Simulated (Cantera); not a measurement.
# Reactions in the system N-O-V

Cantera with NASA thermochemical tables; ideal gases at 1 bar, condensed phases pure. Values are per mole of reaction as written; species without (g) are pure solids or liquids, kept so even where they would boil at 1 bar. VN, VO: taken at fixed stoichiometry.

2 VO + 3 N(g) ⇌ 2 VN + NO₂(g)

| T (K) | ΔH° (kJ) | ΔS° (J/K) | ΔG° (kJ) | log10 K |
|---|---|---|---|---|
| 300 | -954.7 | -223.6 | -887.6 | 154.54 |
| 750 | -968.2 | -252.2 | -779.0 | 54.25 |
| 850 | -970.5 | -255.2 | -753.6 | 46.31 |
| 950 | -972.9 | -257.8 | -728.0 | 40.03 |
| 1050 | -975.2 | -260.1 | -702.1 | 34.93 |
| 1150 | -977.5 | -262.2 | -676.0 | 30.70 |
| 1250 | -979.8 | -264.2 | -649.6 | 27.15 |
| 1350 | -982.2 | -266.0 | -623.1 | 24.11 |
| 1450 | -984.7 | -267.7 | -596.4 | 21.49 |
| 1550 | -987.1 | -269.4 | -569.6 | 19.19 |
| 1650 | -989.6 | -271.0 | -542.6 | 17.18 |
| 1750 | -992.2 | -272.5 | -515.4 | 15.38 |

2 NO₂(g) + 4 V₂O₄ ⇌ N₂(g) + 4 V₂O₅

| T (K) | ΔH° (kJ) | ΔS° (J/K) | ΔG° (kJ) | log10 K | condensed phases |
|---|---|---|---|---|---|
| 300 | -562.0 | -180.4 | -507.9 | 88.43 | V₂O₄(s), V₂O₅(s) |
| 750 | -591.2 | -272.8 | -386.6 | 26.92 | V₂O₄(s), V₂O₅(s) |
| 850 | -589.4 | -270.6 | -359.4 | 22.09 | V₂O₄(s), V₂O₅(s) |
| 950 | -329.2 | 5.4 | -334.4 | 18.38 | V₂O₄(s), V₂O₅(l) |
| 1050 | -324.5 | 10.1 | -335.1 | 16.67 | V₂O₄(s), V₂O₅(l) |
| 1150 | -320.8 | 13.5 | -336.3 | 15.28 | V₂O₄(s), V₂O₅(l) |
| 1250 | -318.1 | 15.7 | -337.8 | 14.12 | V₂O₄(s), V₂O₅(l) |
| 1350 | -316.4 | 17.1 | -339.4 | 13.13 | V₂O₄(s), V₂O₅(l) |
| 1450 | -315.5 | 17.7 | -341.2 | 12.29 | V₂O₄(s), V₂O₅(l) |
| 1550 | -315.5 | 17.7 | -343.0 | 11.56 | V₂O₄(s), V₂O₅(l) |
| 1650 | -316.4 | 17.2 | -344.7 | 10.91 | V₂O₄(s), V₂O₅(l) |
| 1750 | -318.1 | 16.1 | -346.4 | 10.34 | V₂O₄(s), V₂O₅(l) |

N₂O(g) + V₂O₅ ⇌ 2 NO₂(g) + 2 VO

```
T (K)  ΔH° (kJ)  ΔS° (J/K)  ΔG° (kJ)  log10 K  condensed phases
-----  --------  ---------  --------  -------  ----------------
300       673.8      207.9     611.5  -106.46    V₂O₅(s), VO(s)
750       667.2      195.0     520.9   -36.28    V₂O₅(s), VO(s)
850       665.7      193.2     501.5   -30.82    V₂O₅(s), VO(s)
950       599.8      123.2     482.8   -26.54    V₂O₅(l), VO(s)
1050      597.9      121.3     470.5   -23.41    V₂O₅(l), VO(s)
1150      596.4      119.9     458.5   -20.82    V₂O₅(l), VO(s)
1250      595.2      118.9     446.5   -18.66    V₂O₅(l), VO(s)
1350      594.4      118.3     434.7   -16.82    V₂O₅(l), VO(s)
1450      594.0      118.0     422.9   -15.23    V₂O₅(l), VO(s)
1550      593.9      118.0     411.1   -13.85    V₂O₅(l), VO(s)
1650      594.2      118.1     399.3   -12.64    V₂O₅(l), VO(s)
1750      594.8      118.5     387.4   -11.56    V₂O₅(l), VO(s)
```
